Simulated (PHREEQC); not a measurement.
Silver or lead bath: speciation

Consider water at 25 °C with 0.27 mol/kgw Pb(NO3)2, 0.021 mol/kgw NaCl and 0.0028 mol/kgw Cu(NO3)2. Closed to the air; pH follows from the charge balance.

Model: ion-association model, wateq4f.dat, run in PHREEQC.

Each row changes one thing in this solution. No solid was allowed to form.

```csv
case,pH,ionic strength (mol/kgw),PbNO3+ (mol/kgw),PbCl+ (mol/kgw),Cl- (mol/kgw),PbCl2 (mol/kgw),SI of Cotunnite (PbCl2),SI of Pb(OH)2 (Pb(OH)2)
as made,4.12,0.515,0.151,0.0109,0.00999,7.18e-5,-1.12,-1.43
Pb(NO3)2 from 0.27 to 0.243 mol/kgw,4.14,0.475,0.131,0.0105,0.0103,7.30e-5,-1.12,-1.41
NaCl from 0.021 to 0.0105 mol/kgw,4.11,0.510,0.154,0.00551,0.00495,1.81e-5,___,___
temperature from 25 to 55 °C,4.11,0.520,0.145,0.0140,0.00690,3.68e-5,-1.86,-0.53
Cu(NO3)2 from 0.0028 to 0.00056 mol/kgw,4.12,0.509,0.151,0.0109,0.00997,7.21e-5,-1.12,-1.43
```

Task: Fill in the missing entries.

Result: 
- NaCl from 0.021 to 0.0105 mol/kgw, SI of Cotunnite (PbCl2): -1.72
- NaCl from 0.021 to 0.0105 mol/kgw, SI of Pb(OH)2 (Pb(OH)2): -1.44

Complexes and solids missing from the database can't appear. Away from 25 °C the constants follow the database's enthalpies or fits; those with neither stay at their 25 °C values.
